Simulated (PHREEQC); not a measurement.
PHREEQC input (ion-association model, wateq4f.dat):

```
SOLUTION 1
  temp 25
  units mol/kgw
  pH 7 charge
  Na 0.13
END
```

Output (species under 1e-10 mol/kgw left out):

```
Initial solution 1.

-----------------------------Solution composition------------------------------

	Elements           Molality       Moles

	Na                1.300e-01   1.300e-01

----------------------------Description of solution----------------------------

                                       pH  =  12.985      Charge balance
                                       pe  =   4.000
                        Activity of water  =   0.996
                 Ionic strength (mol/kgw)  =   1.300e-01
                       Mass of water (kg)  =   1.000e+00
                 Total alkalinity (eq/kg)  =   1.300e-01
                       Temperature (°C)  =  25.00
                  Electrical balance (eq)  =  -2.665e-15
 Percent error, 100*(Cat-|An|)/(Cat+|An|)  =  -0.00
                               Iterations  =  11
                                  Total H  = 1.111424e+02
                                  Total O  = 5.563622e+01

----------------------------Distribution of species----------------------------

                                               Log       Log       Log    mole V
   Species          Molality    Activity  Molality  Activity     Gamma  cm³/mol

   OH-             1.300e-01   9.637e-02    -0.886    -1.016    -0.130     (0)
   H2O             5.551e+01   9.956e-01     1.744    -0.002     0.000     18.07
Na            1.300e-01
   Na+             1.300e-01   9.975e-02    -0.886    -1.001    -0.115     (0)

------------------------------Saturation indices-------------------------------

  Phase               SI** log IAP   log K(298 K,   1 atm)

  H2(g)           -33.97    -37.12   -3.15  H2
  H2O(g)           -1.51     -0.00    1.51  H2O
  O2(g)           -15.25    -18.14   -2.89  O2

**For a gas, SI = log10(fugacity). Fugacity = pressure * phi / 1 atm.
  For ideal gases, phi = 1.
```

Precipitation was switched off in this run. Complexes and solids missing from the database can't appear. Rows of some solids may be left out of the saturation table. The pe isn't typed and stays at its default of 4, so the indices of metals, sulfur and redox gases mean little.
